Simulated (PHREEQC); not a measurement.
PHREEQC input (ion-association model, wateq4f.dat):

```
SOLUTION 1
  temp 20
  units mol/kgw
  pH 7 charge
  As(5) 0.0043
  Na 0.0086
END
```

Output:

```
Initial solution 1.

-----------------------------Solution composition------------------------------

	Elements           Molality       Moles

	As(5)             4.300e-03   4.300e-03
	Na                8.600e-03   8.600e-03

----------------------------Description of solution----------------------------

                                       pH  =   9.148      Charge balance
                                       pe  =   4.000
                        Activity of water  =   1.000
                 Ionic strength (mol/kgw)  =   1.291e-02
                       Mass of water (kg)  =   1.000e+00
                 Total alkalinity (eq/kg)  =   4.300e-03
                       Temperature (°C)  =  20.00
                  Electrical balance (eq)  =   1.594e-13
 Percent error, 100*(Cat-|An|)/(Cat+|An|)  =   0.00
                               Iterations  =   7
                                  Total H  = 1.110168e+02
                                  Total O  = 5.552343e+01

----------------------------Distribution of species----------------------------

                                               Log       Log       Log    mole V
   Species          Molality    Activity  Molality  Activity     Gamma  cm³/mol

   OH-             1.074e-05   9.553e-06    -4.969    -5.020    -0.051     (0)
   H+              7.845e-10   7.105e-10    -9.105    -9.148    -0.043      0.00
   H2O             5.551e+01   9.998e-01     1.744    -0.000     0.000     18.05
As(5)         4.300e-03
   HAsO4-2         4.247e-03   2.689e-03    -2.372    -2.570    -0.199     (0)
   H2AsO4-         3.165e-05   2.823e-05    -4.500    -4.549    -0.050     (0)
   AsO4-3          2.091e-05   7.475e-06    -4.680    -5.126    -0.447     (0)
   H3AsO4          3.801e-12   3.812e-12   -11.420   -11.419     0.001     (0)
H(0)          7.497e-30
   H2              3.748e-30   3.759e-30   -29.426   -29.425     0.001     (0)
Na            8.600e-03
   Na+             8.600e-03   7.682e-03    -2.066    -2.115    -0.049     (0)
O(0)          1.343e-35
   O2              6.716e-36   6.736e-36   -35.173   -35.172     0.001     (0)

------------------------------Saturation indices-------------------------------

  Phase               SI** log IAP   log K(293 K,   1 atm)

  As2O5(cr)       -31.16    -22.84    8.32  As2O5
  H2(g)           -26.30    -29.42   -3.13  H2
  H2O(g)           -1.64     -0.00    1.64  H2O
  O2(g)           -32.32    -35.17   -2.85  O2

**For a gas, SI = log10(fugacity). Fugacity = pressure * phi / 1 atm.
  For ideal gases, phi = 1.
```

No solid was allowed to form. Complexes and solids missing from the database can't appear. Rows of some solids may be left out of the saturation table. The pe isn't typed and stays at its default of 4, so the indices of metals, sulfur and redox gases mean little.
